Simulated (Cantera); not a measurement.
A Cantera script and what it prints.

```python
import numpy as np
import cantera as ct

gas_names = """
    F FO FO2 F2 F2O FS2F,fluorodisu H HF HOF HO2 HSO3F H2 H2F2 H2O H2O2 H2S H2SO4 H3F3 H4F4 H5F5 H6F6
    H7F7 O OH O2 O3 S SF SF2 SF3 SF4 SF5 SF6 SH SO SOF2 SO2 SO2F2 SO3 S2 S2F2,thiothiony S2O S8
""".split()
cond_names = """
    H2O(s) H2O(L) H2SO4(L) S(cr1) S(cr2) S(L)
""".split()


# ... load() reads the species with a 1 bar reference pressure and builds the phases ...
atoms = {
    'SF6': {'S': 1, 'F': 6},
    'H2O': {'H': 2, 'O': 1},
    'O2': {'O': 2},
}
top_T = {}  # K; cautious upper limits of use, not melting points


# ... equilibrate(T, P, feed) seeds the gas with the atoms and calls Mixture.equilibrate('TP', solver="vcs", rtol=1e-11, max_steps=5000) ...
results = []
feed = {'SF6': 1, 'H2O': 2.1, 'O2': 5.5}  # mol
T = 1075  # K
P = 3400000  # Pa
mix = equilibrate(T, P, feed)
results.append((T, P, feed, dict(zip(mix.species_names, mix.species_moles))))
print(gas.report(threshold=1e-05))
for i in range(1, mix.n_phases):
    print(f"{mix.phase(i).name:16s} {mix.phase_moles(i):12.5e} mol")
```

Result:

```
       temperature   1075 K
          pressure   3.4e+06 Pa
           density   12.785 kg/m^3
  mean mol. weight   33.609 kg/kmol
   phase of matter   gas

                          1 kg             1 kmol
                     ---------------   ---------------
          enthalpy       -4.3387e+06       -1.4582e+08  J
   internal energy       -4.6046e+06       -1.5476e+08  J
           entropy            6681.4        2.2456e+05  J/K
    Gibbs function       -1.1521e+07       -3.8722e+08  J
 heat capacity c_p            1166.1             39192  J/K
 heat capacity c_v            918.71             30877  J/K

                      mass frac. Y      mole frac. X     chem. pot. / RT
                     ---------------   ---------------   ---------------
                HF           0.23316           0.39169           -50.774
             HSO3F         0.0004824        0.00016203           -131.51
              H2F2        0.00019189        0.00016118           -101.55
               H2O        1.9114e-05        3.5659e-05           -58.866
                O2           0.49004           0.51472           -23.905
               SO2         0.0040198         0.0021091           -68.785
             SO2F2           0.25534          0.084089           -123.42
               SO3          0.016751         0.0070325           -80.737
     [  +35 minor]         4.309e-07        1.8982e-07

S(L)              0.00000e+00 mol
```

These are equilibrium values from Cantera (NASA tables, ideal gas, pure condensed phases), not measurements of a reactor. The ideal-gas law is rough above about 30 bar.
